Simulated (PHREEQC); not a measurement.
PHREEQC input (ion-association model, wateq4f.dat):

```
SOLUTION_SPECIES
  PO4-3 + 3H+ = H3PO4  # constants of phreeqc.dat
    -log_k 21.721
    -delta_h -10.1 kJ
SOLUTION 1
  temp 25
  units mmol/kgw
  pH 7 charge
  N(5) 2.2
  Pb 1.1
  As(5) 48
  P 3.1
  Na 22.1
  Cl 19
END
```

Output (species under 1e-10 mol/kgw left out):

```
Initial solution 1.

-----------------------------Solution composition------------------------------

	Elements           Molality       Moles

	As(5)             4.800e-02   4.800e-02
	Cl                1.900e-02   1.900e-02
	N(5)              2.200e-03   2.200e-03
	Na                2.210e-02   2.210e-02
	P                 3.100e-03   3.100e-03
	Pb                1.100e-03   1.100e-03

----------------------------Description of solution----------------------------

                                       pH  =   1.915      Charge balance
                                       pe  =   4.000
                        Activity of water  =   0.998
                 Ionic strength (mol/kgw)  =   3.887e-02
                       Mass of water (kg)  =   1.000e+00
                 Total alkalinity (eq/kg)  =  -4.800e-02
                       Temperature (°C)  =  25.00
                  Electrical balance (eq)  =   4.805e-12
 Percent error, 100*(Cat-|An|)/(Cat+|An|)  =   0.00
                               Iterations  =  10
                                  Total H  = 1.111626e+02
                                  Total O  = 5.571722e+01

----------------------------Distribution of species----------------------------

                                               Log       Log       Log    mole V
   Species          Molality    Activity  Molality  Activity     Gamma  cm³/mol

   H+              1.409e-02   1.217e-02    -1.851    -1.915    -0.064      0.00
   H2O             5.551e+01   9.981e-01     1.744    -0.001     0.000     18.07
As(5)         4.800e-02
   H3AsO4          3.206e-02   3.234e-02    -1.494    -1.490     0.004     (0)
   H2AsO4-         1.594e-02   1.332e-02    -1.797    -1.875    -0.078     (0)
   HAsO4-2         1.554e-07   7.573e-08    -6.809    -7.121    -0.312     (0)
Cl            1.900e-02
   Cl-             1.870e-02   1.551e-02    -1.728    -1.810    -0.081     (0)
   PbCl+           2.864e-04   2.393e-04    -3.543    -3.621    -0.078     (0)
   PbCl2           5.827e-06   5.880e-06    -5.235    -5.231     0.004     (0)
   PbCl3-          8.668e-08   7.242e-08    -7.062    -7.140    -0.078     (0)
   PbCl4-2         1.103e-09   5.374e-10    -8.957    -9.270    -0.312     (0)
N(5)          2.200e-03
   NO3-            2.188e-03   1.802e-03    -2.660    -2.744    -0.084     (0)
   PbNO3+          1.237e-05   1.033e-05    -4.908    -4.986    -0.078     (0)
Na            2.210e-02
   Na+             2.210e-02   1.851e-02    -1.656    -1.733    -0.077     (0)
   NaHPO4-         2.287e-10   1.927e-10    -9.641    -9.715    -0.075     (0)
P             3.100e-03
   H3PO4           1.858e-03   1.875e-03    -2.731    -2.727     0.004     (0)
   H2PO4-          1.242e-03   1.046e-03    -2.906    -2.980    -0.075     (0)
   HPO4-2          1.075e-08   5.338e-09    -7.969    -8.273    -0.304     (0)
   NaHPO4-         2.287e-10   1.927e-10    -9.641    -9.715    -0.075     (0)
Pb            1.100e-03
   Pb+2            7.954e-04   3.876e-04    -3.099    -3.412    -0.312     (0)
   PbCl+           2.864e-04   2.393e-04    -3.543    -3.621    -0.078     (0)
   PbNO3+          1.237e-05   1.033e-05    -4.908    -4.986    -0.078     (0)
   PbCl2           5.827e-06   5.880e-06    -5.235    -5.231     0.004     (0)
   PbCl3-          8.668e-08   7.242e-08    -7.062    -7.140    -0.078     (0)
   PbCl4-2         1.103e-09   5.374e-10    -8.957    -9.270    -0.312     (0)
   PbOH+           7.419e-10   6.199e-10    -9.130    -9.208    -0.078     (0)

------------------------------Saturation indices-------------------------------

  Phase               SI** log IAP   log K(298 K,   1 atm)

  As2O5(cr)       -11.21     -2.98    8.23  As2O5
  Clpyromorphite    9.45    -74.98  -84.43  Pb5(PO4)3Cl
  Cotunnite        -2.26     -7.03   -4.77  PbCl2
  H2(g)           -11.83    -14.98   -3.15  H2
  H2O(g)           -1.51     -0.00    1.51  H2O
  Halite           -5.12     -3.54    1.58  NaCl
  Hxypyromorphite  -8.47    -71.26  -62.79  Pb5(PO4)3OH
  Litharge        -12.30      0.42   12.72  PbO
  Massicot        -12.49      0.42   12.91  PbO
  Minium          -60.61     13.08   73.69  Pb3O4
  O2(g)           -59.53    -62.42   -2.89  O2
  Pb(OH)2          -7.73      0.42    8.15  Pb(OH)2
  Pb2O(OH)2       -25.37      0.83   26.20  PbO:Pb(OH)2
  Pb2O3           -48.38     12.66   61.04  Pb2O3
  Pb3(AsO4)2       -8.54    -43.95  -35.40  Pb3(AsO4)2
  PbHPO4           -0.22    -11.68  -11.46  PbHPO4
  PbMetal         -15.68    -11.41    4.27  Pb
  PbO:0.3H2O      -12.56      0.42   12.98  PbO:0.33H2O
  Plattnerite     -37.05     12.25   49.30  PbO2

**For a gas, SI = log10(fugacity). Fugacity = pressure * phi / 1 atm.
  For ideal gases, phi = 1.
```

Precipitation was switched off in this run. Examples of supersaturated solids here: Clpyromorphite. Others may be too. H3PO4, which wateq4f.dat lacks, is added to it with the constant of phreeqc.dat. The database has no phosphate complexes of Pb. The database has no arsenate complexes of Pb. Rows of some solids may be left out of the saturation table. The pe isn't typed and stays at its default of 4, so the indices of metals, sulfur and redox gases mean little.
